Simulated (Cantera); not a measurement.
Dilute partial oxidation

An isothermal, constant-pressure homogeneous reactor starts with 0.218 % C2H4, 0.536 % O2, 99.2 % N2, equivalence ratio 1.2, at 1550 K and 7.01 atm.

Cantera simulation using GRI-Mech 3.0 (53 species, 325 reactions); the numbers are that mechanism's predictions, not measurements. GRI-Mech 3.0 was tuned for natural gas; its chemistry of ethylene as a main component is partial and can be far from experiment.

| t (s) | x C2H4 | x O2 | x HO2 | x O | x NO |
|---|---|---|---|---|---|
| 3.00e-5 | 0.00217 | 0.00536 | 4.92e-7 | 2.79e-7 | <1e-12 |
| 0.000127 | 1.16e-5 | 0.00161 | 2.33e-6 | 6.41e-5 | 4.17e-6 |
| 0.000533 | <1e-12 | 0.000131 | 1.94e-7 | 3.08e-5 | 1.32e-5 |
| 0.00225 | <1e-12 | 2.10e-6 | 2.94e-9 | 4.77e-7 | 1.32e-5 |
| 0.00949 | <1e-12 | 6.15e-8 | 5.35e-11 | 1.07e-8 | 1.24e-5 |
| 0.0400 | <1e-12 | 3.17e-9 | 1.03e-12 | 4.89e-10 | 1.16e-5 |
| 0.169 | <1e-12 | 2.28e-10 | <1e-12 | 7.37e-11 | 1.07e-5 |
| 0.711 | <1e-12 | 9.95e-11 | <1e-12 | 4.58e-11 | 8.76e-6 |
| 3.00 | <1e-12 | 6.22e-11 | <1e-12 | 2.86e-11 | 5.23e-6 |
x: mole fraction; the columns are a selection and need not sum to one.

Equilibrium at this temperature and pressure: C2H4 <1e-12, O2 4.18e-11, HO2 <1e-12, O 1.91e-11, NO 2.47e-8 (gas phase only).
